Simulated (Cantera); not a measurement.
Standard-state values (1 bar) from the NASA 1993 polynomials, evaluated with Cantera. Values are per mole of reaction as written; species without (g) are pure solids or liquids, kept so even where they would boil at 1 bar. NbO: taken at fixed stoichiometry.

2 NbO2 + OH(g) → Nb2O5 + H(g)

```csv
T (K),ΔH° (kJ),ΔS° (J/K),ΔG° (kJ),log10 K,condensed phases
300,-131.0,-40.6,-118.8,20.68,"NbO2(s), Nb2O5(s)"
2000,-18.3,24.0,-66.3,1.73,"NbO2(s), Nb2O5(l)"
2100,-12.1,27.0,-68.8,1.71,"NbO2(s), Nb2O5(l)"
2200,-190.5,-55.0,-69.5,1.65,"NbO2(l), Nb2O5(l)"
2300,-186.6,-53.2,-64.1,1.46,"NbO2(l), Nb2O5(l)"
2400,-182.7,-51.6,-58.9,1.28,"NbO2(l), Nb2O5(l)"
2500,___,___,___,___,"NbO2(l), Nb2O5(l)"
2600,-174.9,-48.5,-48.9,0.98,"NbO2(l), Nb2O5(l)"
2700,___,___,___,___,"NbO2(l), Nb2O5(l)"
2800,___,___,___,___,"NbO2(l), Nb2O5(l)"
2900,-163.5,-44.3,-35.0,0.63,"NbO2(l), Nb2O5(l)"
```

Question: Fill in the missing entries.

Answer: 
- 2500, ΔH° (kJ): -178.8
- 2500, ΔS° (J/K): -50.0
- 2500, ΔG° (kJ): -53.8
- 2500, log10 K: 1.12
- 2700, ΔH° (kJ): -171.1
- 2700, ΔS° (J/K): -47.0
- 2700, ΔG° (kJ): -44.1
- 2700, log10 K: 0.85
- 2800, ΔH° (kJ): -167.3
- 2800, ΔS° (J/K): -45.6
- 2800, ΔG° (kJ): -39.5
- 2800, log10 K: 0.74
